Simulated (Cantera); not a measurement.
Cantera run, input and output.

```python
import numpy as np
import cantera as ct

gas = ct.Solution("gri30.yaml")
gas.TPX = 473, 500000, {'C2H4': 1, 'O2': 7.5, 'N2': 28.2}
inlet = ct.Reservoir(gas, clone=True)
gas.equilibrate("HP")  # start burning
reactor = ct.IdealGasConstPressureReactor(gas, energy="on", clone=False)
exhaust = ct.Reservoir(gas, clone=True)
tau = [0.16, 0.061, 0.023, 0.0088, 0.0033, 0.0013, 0.00048, 0.00018, 7e-05][0]
for a, b in ((inlet, reactor), (reactor, exhaust)):
    ct.MassFlowController(a, b, mdot=lambda t: reactor.mass / tau)
net = ct.ReactorNet([reactor])
show = ['C2H4', 'O2', 'HCN', 'HCO', 'C2H2']

rows = []
print(f"{'tau/s':>10s}{'T/K':>9s}" + "".join(f"{s:>11s}" for s in show))
for tau in [0.16, 0.061, 0.023, 0.0088, 0.0033, 0.0013, 0.00048, 0.00018, 7e-05]:
    net.initial_time = 0.0
    net.advance(30 * tau)
    before = gas.X
    net.advance(40 * tau)
    drift = np.max(np.abs(gas.X - before) / (gas.X + 1e-9))
    rows.append([gas.T, *gas[show].X, drift])
    print(f"{tau:10.3e}{gas.T:9.1f}" + "".join(f"{x:11.3e}" for x in gas[show].X))
```

Result:

```
     tau/s      T/K       C2H4         O2        HCN        HCO       C2H2
 1.600e-01   1519.9  6.982e-06  1.227e-01  6.428e-10  1.437e-09  1.353e-06
 6.100e-02   1518.0  1.297e-05  1.228e-01  1.135e-09  3.871e-09  1.932e-06
 2.300e-02   1514.4  2.393e-05  1.229e-01  1.745e-09  1.067e-08  2.648e-06
 8.800e-03   1507.4  4.360e-05  1.233e-01  2.186e-09  2.929e-08  3.487e-06
 3.300e-03   1492.7  8.258e-05  1.241e-01  2.227e-09  8.290e-08  4.541e-06
 1.300e-03   1459.6  1.736e-04  1.261e-01  1.894e-09  2.245e-07  6.180e-06
 4.800e-04    473.0  2.725e-02  2.044e-01  8.078e-23  6.854e-33  1.894e-18
 1.800e-04    473.0  2.725e-02  2.044e-01  1.471e-26  1.684e-36  3.449e-22
 7.000e-05    473.0  2.725e-02  2.044e-01  9.293e-28  1.192e-37  2.178e-23
```

Model: GRI-Mech 3.0 (53 species, 325 reactions), integrated in Cantera. GRI-Mech 3.0 was tuned for natural gas; its chemistry of ethylene as a main component is partial and can be far from experiment.
